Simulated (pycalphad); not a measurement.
All values are pycalphad results on the COST 507 light-alloy database (1999) (1 atm), not direct measurements. The database dates from 1999; later assessments differ in places, in temperatures and in the compounds included. Amounts are mole fractions of atoms.

Question: Give the equilibrium state of Al-16.13Si-0.4537C (wt.%) at 777 °C.

Answer: liquid, fraction 0.977, with 16.1 Si, <0.01 C wt.%; AL4SIC4, fraction 0.023, with 15.3 Si, 26.1 C wt.%.

Question: Give the equilibrium state of Al-16.13Si-0.4537C (wt.%) at 1527 °C.

Answer: liquid, fraction 0.983, with 16.2 Si, 0.12 C wt.%; AL8SIC7, fraction 0.017, with 8.6 Si, 25.6 C wt.%.

Database names, with the compositions (at.%) that they take in these runs: AL8SIC7: Al 50 C 44 Si 6; AL4SIC4: Al 44 C 44 Si 11.
